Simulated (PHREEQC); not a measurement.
Predominance of Fe at 25 °C: total Fe 2e-06 mol/kgw, in an inert sodium salt; pH is set by adding NaOH or an inert acid, and the ionic strength runs from 0.10 to 0.12 mol/kgw over the map. No CO2 enters from the air. The second axis is log10 of total F in mol/kgw; Fe is present as Fe(3), under 0.21 atm of O2. Only these solids could form: Hematite.  Each point names the form that holds most of the Fe.

All values are PHREEQC results (ion-association model, wateq4f.dat), not measurements.

```
log total F | pH from 2 to 12 in steps of 0.62
  -2.6 | B B A A A A A A A A A A A A A A A
 -3.02 | B A A A A A A A A A A A A A A A A
 -3.43 | C A A A A A A A A A A A A A A A A
 -3.85 | A A A A A A A A A A A A A A A A A
 -4.27 | A A A A A A A A A A A A A A A A A
 -4.68 | A A A A A A A A A A A A A A A A A
  -5.1 | A A A A A A A A A A A A A A A A A
 -5.52 | A A A A A A A A A A A A A A A A A
 -5.93 | A A A A A A A A A A A A A A A A A
 -6.35 | A A A A A A A A A A A A A A A A A
 -6.77 | A A A A A A A A A A A A A A A A A
 -7.18 | A A A A A A A A A A A A A A A A A
  -7.6 | A A A A A A A A A A A A A A A A A
```

Key: A = Hematite (solid), B = FeF2+, C = FeF+2.

Phases and species missing from the database can't appear, and slow reactions may keep a real system off this map. Fluoro complexes past AlF4- and FeF3 are missing from the database.
